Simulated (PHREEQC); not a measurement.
0.3 g of hydrous ferric oxide (600 m²/g; 0.2 weak and 0.005 strong sites per Fe, Dzombak-Morel constants, diffuse double layer) in 1 kg of water with 0.1 mol/kgw of an inert sodium salt and 0.00016 mol Ag2SO4, 1.2e-06 mol CuSO4 and 9.2e-07 mol NiCl2, at 25 °C; the pH is set by adding NaOH or the inert anion's acid. Oxygen alone is held at its pressure in air (log pO2 = -0.68). CO2 from the air is kept out. No solid was allowed to form.

Base run: PHREEQC, ion-association model, wateq4f.dat. Each further column changes one thing. The table gives Ag sorbed (%).

```tsv
pH	base	no electrostatic term (-no_edl)	background salt from 0.1 to 0.01 mol/kgw	oxide from 0.3 to 1.5 g/kgw	0.00017 mol/kgw ZnCl2 added
4	0.0	0.0	0.1	0.1	0.0
4.38	0.1	0.0	0.2	0.6	0.0
4.75	0.2	0.0	0.4	1.9	0.2
5.5	1.9	0.1	2.2	10.5	0.7
5.88	3.3	0.6	3.6	16.9	0.8
6.25	4.5	2.0	4.6	22.2	0.8
6.62	5.4	4.0	5.6	26.5	1.1
7.38	9.4	8.2	10.0	39.9	3.9
7.75	14.4	13.8	15.6	52.3	7.3
8.12	23.7	23.7	25.7	67.6	13.3
8.5	38.2	36.5	41.0	81.6	22.9
9.25	71.3	55.8	74.5	95.7	48.6
9.62	83.1	60.0	86.0	98.0	60.6
10	90.7	62.0	93.0	99.1	70.6
```

In at least one series the solution becomes supersaturated in solids that the run did not let form, among them Cerargyrite. The database's constant for dissolved Cu(OH)2 is higher than later reviews accept.
